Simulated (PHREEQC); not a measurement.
Part of a PHREEQC output (ion-association model, phreeqc.dat) (species under 1e-09 mol/kgw left out):

```
Initial solution 1.

-----------------------------Solution composition------------------------------

	Elements           Molality       Moles

	C(4)              5.100e-03   5.100e-03
	K                 4.700e-02   4.700e-02
	Na                1.020e-02   1.020e-02
	P                 4.700e-02   4.700e-02

----------------------------Description of solution----------------------------

                                       pH  =   6.209      Charge balance
                                       pe  =   4.000
    Specific Conductance (µS/cm,  25°C)  = 5112
                        Density (g/cm³)  =   1.00196
                               Volume (L)  =   1.00492
                        Activity of water  =   0.998
                 Ionic strength (mol/kgw)  =   6.428e-02
                       Mass of water (kg)  =   1.000e+00
                 Total alkalinity (eq/kg)  =   1.020e-02
                       Total CO2 (mol/kg)  =   5.100e-03
                       Temperature (°C)  =  25.00
                  Electrical balance (eq)  =   9.142e-13
 Percent error, 100*(Cat-|An|)/(Cat+|An|)  =   0.00
                               Iterations  =   9
                                  Total H  = 1.111011e+02
                                  Total O  = 5.570683e+01

----------------------------Distribution of species----------------------------

                                               Log       Log       Log    mole V
   Species          Molality    Activity  Molality  Activity     Gamma  cm³/mol

   H+              7.323e-07   6.177e-07    -6.135    -6.209    -0.074      0.00
   OH-             2.060e-08   1.636e-08    -7.686    -7.786    -0.100     -3.83
   H2O             5.551e+01   9.981e-01     1.744    -0.001     0.000     18.07
C(4)          5.100e-03
   CO2             2.685e-03   2.725e-03    -2.571    -2.565     0.006     34.43
   HCO3-           2.405e-03   1.959e-03    -2.619    -2.708    -0.089     25.04
   NaHCO3          8.908e-06   9.041e-06    -5.050    -5.044     0.006      1.80
   CO3-2           3.381e-07   1.487e-07    -6.471    -6.828    -0.357     -4.40
   (CO2)2          1.343e-07   1.363e-07    -6.872    -6.865     0.006     68.87
   NaCO3-          2.818e-08   2.273e-08    -7.550    -7.643    -0.093     -0.52
K             4.700e-02
   K+              4.671e-02   3.718e-02    -1.331    -1.430    -0.099      9.19
   KHPO4-          2.857e-04   2.326e-04    -3.544    -3.633    -0.089     38.39
Na            1.020e-02
   Na+             1.013e-02   8.209e-03    -1.994    -2.086    -0.091     -1.17
   NaHPO4-         6.308e-05   5.137e-05    -4.200    -4.289    -0.089     38.14
   NaHCO3          8.908e-06   9.041e-06    -5.050    -5.044     0.006      1.80
   NaCO3-          2.818e-08   2.273e-08    -7.550    -7.643    -0.093     -0.52
P             4.700e-02
   H2PO4-          3.921e-02   3.193e-02    -1.407    -1.496    -0.089     33.49
   HPO4-2          7.440e-03   3.209e-03    -2.128    -2.494    -0.365      7.55
   KHPO4-          2.857e-04   2.326e-04    -3.544    -3.633    -0.089     38.39
   NaHPO4-         6.308e-05   5.137e-05    -4.200    -4.289    -0.089     38.14
   H3PO4           2.861e-06   2.904e-06    -5.543    -5.537     0.006     47.41
   PO4-3           1.748e-08   2.342e-09    -7.757    -8.630    -0.873    -21.42

------------------------------Saturation indices-------------------------------

  Phase               SI** log IAP   log K(298 K,   1 atm)

  CO2(g)           -1.10     -2.56   -1.47  CO2
  H2(g)           -20.47    -23.57   -3.10  H2
  H2O(g)           -1.50     -0.00    1.50  H2O
  O2(g)           -42.35    -45.24   -2.89  O2

**For a gas, SI = log10(fugacity). Fugacity = pressure * phi / 1 atm.
  For ideal gases, phi = 1.
```

What share of the C does its main species hold, and what mean charge does dissolved C carry?

CO2 holds 53 % of the C; over all its species the charge per C is -0.47.

This is a speciation only: nothing precipitates in the calculation. Rows of some solids may be left out of the saturation table. The pe isn't typed and stays at its default of 4, so the indices of metals, sulfur and redox gases mean little.
